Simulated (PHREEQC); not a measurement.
PHREEQC input (ion-association model, phreeqc.dat):

```
SOLUTION 1
  temp 90
  units mol/kgw
  pH 7 charge
  Na 0.16
  Si 6.6e-05
  K 0.004332
  P 0.0014
  C(4) 1 CO2(g) -3.4
END
```

Output (species under 1e-10 mol/kgw left out):

```
Initial solution 1.

-----------------------------Solution composition------------------------------

	Elements           Molality       Moles

	C(4)              8.505e-02   8.505e-02  Equilibrium with CO2(g)
	K                 4.332e-03   4.332e-03
	Na                1.600e-01   1.600e-01
	P                 1.400e-03   1.400e-03
	Si                6.600e-05   6.600e-05

----------------------------Description of solution----------------------------

                                       pH  =   9.634      Charge balance
                                       pe  =   4.000
    Specific Conductance (µS/cm,  90°C)  = 19213
                        Density (g/cm³)  =   0.97388
                               Volume (L)  =   1.03620
                        Activity of water  =   0.997
                 Ionic strength (mol/kgw)  =   1.068e-01
                       Mass of water (kg)  =   1.000e+00
                 Total alkalinity (eq/kg)  =   1.629e-01
                       Total CO2 (mol/kg)  =   8.505e-02
                       Temperature (°C)  =  90.00
                  Electrical balance (eq)  =   1.934e-13
 Percent error, 100*(Cat-|An|)/(Cat+|An|)  =   0.00
                               Iterations  =  12
                                  Total H  = 1.110273e+02
                                  Total O  = 5.576956e+01

----------------------------Distribution of species----------------------------

                                               Log       Log       Log    mole V
   Species          Molality    Activity  Molality  Activity     Gamma  cm³/mol

   OH-             2.318e-03   1.688e-03    -2.635    -2.773    -0.138     -4.56
   H+              2.897e-10   2.325e-10    -9.538    -9.634    -0.096      0.00
   H2O             5.551e+01   9.968e-01     1.744    -0.001     0.000     18.66
C(4)          8.505e-02
   NaCO3-          6.635e-02   4.971e-02    -1.178    -1.304    -0.125     -0.63
   HCO3-           1.074e-02   8.157e-03    -1.969    -2.088    -0.119     25.86
   CO3-2           7.729e-03   2.571e-03    -2.112    -2.590    -0.478     -9.50
   NaHCO3          2.328e-04   2.386e-04    -3.633    -3.622     0.011      1.80
   CO2             4.432e-06   4.543e-06    -5.353    -5.343     0.011     38.10
K             4.332e-03
   K+              4.329e-03   3.164e-03    -2.364    -2.500    -0.136     10.38
   KHPO4-          3.363e-06   2.554e-06    -5.473    -5.593    -0.119     35.60
Na            1.600e-01
   Na+             9.335e-02   7.036e-02    -1.030    -1.153    -0.123      0.61
   NaCO3-          6.635e-02   4.971e-02    -1.178    -1.304    -0.125     -0.63
   NaHCO3          2.328e-04   2.386e-04    -3.633    -3.622     0.011      1.80
   NaHPO4-         7.478e-05   5.679e-05    -4.126    -4.246    -0.119     46.35
P             1.400e-03
   HPO4-2          1.284e-03   4.140e-04    -2.891    -3.383    -0.492      3.58
   NaHPO4-         7.478e-05   5.679e-05    -4.126    -4.246    -0.119     46.35
   PO4-3           3.623e-05   2.332e-06    -4.441    -5.632    -1.191    -28.64
   KHPO4-          3.363e-06   2.554e-06    -5.473    -5.593    -0.119     35.60
   H2PO4-          1.513e-06   1.149e-06    -5.820    -5.940    -0.119     31.57
Si            6.600e-05
   H3SiO4-         5.261e-05   3.879e-05    -4.279    -4.411    -0.132     27.44
   H4SiO4          1.278e-05   1.310e-05    -4.893    -4.883     0.011     49.08
   H2SiO4-2        6.119e-07   2.036e-07    -6.213    -6.691    -0.478     (0)

------------------------------Saturation indices-------------------------------

  Phase               SI** log IAP   log K(363 K,   1 atm)

  Chalcedony       -1.95     -4.88   -2.93  SiO2
  CO2(g)           -3.40     -5.34   -1.94  CO2	 Pressure   0.0 atm, phi 1.000
  H2(g)           -27.53    -30.65   -3.12  H2
  H2O(g)           -0.17     -0.00    0.16  H2O
  O2(g)           -10.75    -13.86   -3.11  O2
  Quartz           -1.69     -4.88   -3.19  SiO2
  SiO2(a)          -2.61     -4.88   -2.27  SiO2

**For a gas, SI = log10(fugacity). Fugacity = pressure * phi / 1 atm.
  For ideal gases, phi = 1.
```

This is a speciation only: nothing precipitates in the calculation. Constants without temperature data keep their 25 °C values here. Rows of some solids may be left out of the saturation table. The pe isn't typed and stays at its default of 4, so the indices of metals, sulfur and redox gases mean little. Solids whose constants lack an enthalpy keep their 25 °C log K in the table.
